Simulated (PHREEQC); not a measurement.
0.028 g of hydrous ferric oxide (600 m²/g; 0.2 weak and 0.005 strong sites per Fe, Dzombak-Morel constants, diffuse double layer) in 1 kg of water with 0.05 mol/kgw of an inert sodium salt and 4.4e-07 mol/kgw NaF, 9.5e-07 mol/kgw CdCl2 and 2.7e-07 mol/kgw ZnCl2, at 25 °C; the pH is set by adding NaOH or the inert anion's acid. Oxygen alone is held at its pressure in air (log pO2 = -0.68). No CO2 enters from the air. No solid was allowed to form.

Computed with PHREEQC (ion-association model, wateq4f.dat).

| pH | F sorbed (%) | Cd sorbed (%) | Zn sorbed (%) | surface charge σ (C/m²) | surface potential ψ (mV) |
|---|---|---|---|---|---|
| 3 | 30.3 | 0.0 | 0.0 | 0.356 | 169 |
| 3.67 | 39.8 | 0.0 | 0.0 | 0.322 | 164 |
| 4.33 | 35.3 | 0.0 | 0.0 | 0.257 | 153 |
| 5 | 23.4 | 0.1 | 0.2 | 0.180 | 135 |
| 5.67 | 11.7 | 0.8 | 2.8 | 0.115 | 112 |
| 6.33 | 4.7 | 9.5 | 27.4 | 0.067 | 86 |
| 7 | 1.5 | 51.2 | 79.2 | 0.035 | 56 |
| 7.67 | 0.4 | 91.1 | 97.4 | 0.013 | 24 |
| 8.33 | 0.1 | 99.3 | 99.8 | -0.005 | -9 |
| 9 | 0.0 | 100.0 | 99.9 | -0.025 | -43 |
| 9.67 | 0.0 | 100.0 | 99.9 | -0.053 | -74 |
| 10.33 | 0.0 | 100.0 | 99.8 | -0.094 | -102 |
| 11 | 0.0 | 100.0 | 99.5 | -0.154 | -126 |

The oxide is taken as insoluble; below pH 4 it would dissolve.
